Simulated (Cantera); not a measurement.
Input: 1 mol Si₃N₄, 2.4 mol O₂, 510 mol H₂.

Equilibrium computed with Cantera from the NASA thermochemical tables; the gas is ideal and each condensed phase is pure. Candidate condensed phases: H₂O, Si, SiO₂, Si₂N₂O, Si₃N₄; 35 gas species. Mutual solubility and eutectic melting of coexisting phases are not modelled. The tables hold silica as quartz up to 1696 K and as liquid above; real silica turns to tridymite and cristobalite and melts near 1996 K. The numbers say what is thermodynamically allowed, not how fast it happens.

Stable condensed phases, one row left out:

```
T in °C \ P in Pa
            0.10    0.50     2.5      13      63     320    1600    7900   40000  200000 1000000
   1702        A       A       A       A       A       A       A       A       A       A       B
   1627        A       A       A       A       A       A       A       A       A       B       B
   1477        A       A       A       A       A       A       A       B       B       C       C
   1402        A       A       A       A       A       A       B       B       B       C       C
   1327        A       A       A       A       A       B       B       B       C       C       C
   1252        A       A       A       A       B       B       B       C       C       C       C
   1177        A       A       B       B       B       B       C       C       C       C       C
   1102        A       B       B       B       B       C       C       C       C       C       C
   1027        B       B       B       B       C       C       C       C       C       C       C
    952        B       B       C       C       C       C       C       C       C       C       C
    877        B       C       C       C       C       C       C       C       C       C       C
    802        C       C       C       C       C       C       C       C       C       C       C
```

A: gas only; B: SiO₂; C: SiO₂ + Si₂N₂O.

Problem. Give the row for 1552 °C.

Solution. 0.10: gas only; 0.50: gas only; 2.5: gas only; 13: gas only; 63: gas only; 320: gas only; 1600: gas only; 7900: gas only; 40000: SiO₂; 200000: SiO₂; 1000000: SiO₂ + Si₂N₂O.
